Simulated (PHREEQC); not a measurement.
Make-up at 20 °C and 100 atm: 0.27 mol/kgw FeCl3, 0.0019 mol/kgw ZnCl2, 0.00052 mol/kgw HCl and 5.8e-05 mol/kgw Na2SO4. Closed to the air; pH follows from the charge balance.

All values are PHREEQC results (ion-association model, phreeqc.dat), not measurements.

**Question.** Give the saturation index SI = log(IAP/K) of Hematite (Fe2O3), Goethite (FeOOH), before anything precipitates. Which could form?

**Answer.** Hematite +10.09; Goethite +4.05. Supersaturated: Hematite, Goethite. (pH 1.92.)

The ionic strength is past about 0.7 mol/kgw, beyond the range of this activity model, so the values are rough. Under pressure, the constants of complexes without a molar volume in the database are unreliable.

A positive SI says that a solid can form, not how fast.
